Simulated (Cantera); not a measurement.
Source: NASA polynomial tables (part measured, part estimated), evaluated in Cantera. Values are per mole of reaction as written; species without (g) are pure solids or liquids, kept so even where they would boil at 1 bar.

2 CrN + 5 H₂O₂(g) = 2 NO(g) + Cr₂O₃ + 5 H₂O(g), with ΔH° = -1245.5 kJ and ΔS° = 198.6 J/K at 300 K.

Problem. How far is the shortcut ΔG° ≈ ΔH°(300 K) − T·ΔS°(300 K) from the full temperature-dependent value at 1000, 1100, 1200, 1300, 1400, 1500, 1600, 1700 K?

Solution. 
```tsv
T (K)	shortcut (kJ)	full (kJ)	difference (kJ)	difference in log10 K
1000	-1444.1	-1448.8	4.8	-0.25
1100	-1463.9	-1469.0	5.0	-0.24
1200	-1483.8	-1488.9	5.1	-0.22
1300	-1503.7	-1508.7	5.1	-0.20
1400	-1523.5	-1528.4	4.9	-0.18
1500	-1543.4	-1547.9	4.5	-0.16
1600	-1563.2	-1567.3	4.1	-0.13
1700	-1583.1	-1586.6	3.5	-0.11
```
The shortcut ignores the heat-capacity change of the reaction.
